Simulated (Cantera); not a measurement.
A Cantera script and its output.

```python
import numpy as np
import cantera as ct

gas = ct.Solution("gri30.yaml")
gas.TPX = 550, 360000, {'C2H4': 1, 'O2': 3, 'N2': 8.9}
flame = ct.FreeFlame(gas, width=0.016)
flame.set_refine_criteria(ratio=3, slope=0.08, curve=0.16)
flame.transport_model = "mixture-averaged"
flame.solve(loglevel=0, auto=True)
z, T = flame.grid, flame.T
thick = (T[-1] - T[0]) / np.gradient(T, z).max()
show = ['C2H4', 'O2', 'CH2', 'NO2', 'CO', 'N2O']
print(f"laminar burning velocity  {flame.velocity[0] * 100:.3f} cm/s")
print(f"burnt temperature         {T[-1]:.1f} K")
print(f"thermal thickness         {thick * 1e3:.4f} mm")
print(f"grid points               {len(z)}")
z0 = z[flame.heat_release_rate.argmax()]
print(f"{'z/mm':>9s}{'T/K':>9s}{'u/(m/s)':>9s}" + "".join(f"{s:>11s}" for s in show))
rows = []
for k in (-3, -2, -1.5, -1, -0.5, -0.25, 0, 0.25, 0.5, 1, 2, 4, 8):
    zz = z0 + k * thick
    rows.append([k * thick, np.interp(zz, z, T), np.interp(zz, z, flame.velocity),
                 *(np.interp(zz, z, flame.X[gas.species_index(s)]) for s in show)])
    print(f"{rows[-1][0] * 1e3:9.3f}{rows[-1][1]:9.1f}{rows[-1][2]:9.3f}" + "".join(f"{x:11.3e}" for x in rows[-1][3:]))
```

Result:

```
laminar burning velocity  246.110 cm/s
burnt temperature         2688.2 K
thermal thickness         0.0587 mm
grid points               173
     z/mm      T/K  u/(m/s)       C2H4         O2        CH2        NO2         CO        N2O
   -0.176    550.0    2.462  7.750e-02  2.325e-01  2.196e-19  2.988e-12  3.340e-07  1.803e-14
   -0.117    550.2    2.464  7.744e-02  2.323e-01  2.900e-15  1.096e-10  9.230e-06  8.086e-13
   -0.088    551.4    2.473  7.734e-02  2.319e-01  1.304e-13  7.711e-10  5.678e-05  6.335e-12
   -0.059    564.4    2.540  7.682e-02  2.302e-01  2.916e-11  1.009e-08  6.160e-04  1.065e-10
   -0.029    812.4    3.715  6.737e-02  2.083e-01  5.019e-07  1.287e-07  1.311e-02  5.094e-09
   -0.015   1283.8    5.994  4.292e-02  1.638e-01  1.988e-05  8.299e-08  4.313e-02  2.818e-08
    0.000   1764.5    8.418  1.371e-02  1.107e-01  9.885e-05  2.649e-08  8.069e-02  9.401e-08
    0.015   2049.3    9.876  1.708e-03  7.341e-02  1.156e-04  1.068e-08  9.928e-02  1.972e-07
    0.029   2160.1   10.412  9.150e-05  5.407e-02  2.885e-05  1.216e-08  9.638e-02  3.044e-07
    0.059   2241.0   10.724  1.033e-07  4.027e-02  2.774e-07  1.861e-08  7.950e-02  4.089e-07
    0.117   2337.5   11.079  5.405e-12  3.321e-02  2.736e-10  2.699e-08  6.471e-02  4.286e-07
    0.235   2450.7   11.519  3.496e-18  2.871e-02  5.589e-14  4.674e-08  5.665e-02  4.675e-07
    0.470   2562.3   11.949  3.833e-23  2.472e-02  9.336e-15  9.135e-08  5.016e-02  5.512e-07
```

Cantera simulation using GRI-Mech 3.0 (53 species, 325 reactions); the numbers are that mechanism's predictions, not measurements. GRI-Mech 3.0 was tuned for natural gas; its chemistry of ethylene as a main component is partial and can be far from experiment. Burning velocities carry a grid error of a few per cent, more on coarse grids.
